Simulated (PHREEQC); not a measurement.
Solution (51 °C): 0.024 mol NaAlO2 per kg of water. It is in equilibrium with CO2 at log p = -1 (atm). Otherwise closed; pH follows from the charge balance.

Equilibrium calculation in PHREEQC: ion-association model, phreeqc.dat.

Question: Give the saturation index SI = log(IAP/K) of Gibbsite (Al(OH)3), Al(OH)3(a) (Al(OH)3), before anything precipitates. Which could form?

Answer: Gibbsite +5.19; Al(OH)3(a) +2.72. Supersaturated: Gibbsite, Al(OH)3(a). (pH 6.50.)

Constants without temperature data keep their 25 °C values here.

A positive SI says that a solid can form, not how fast.
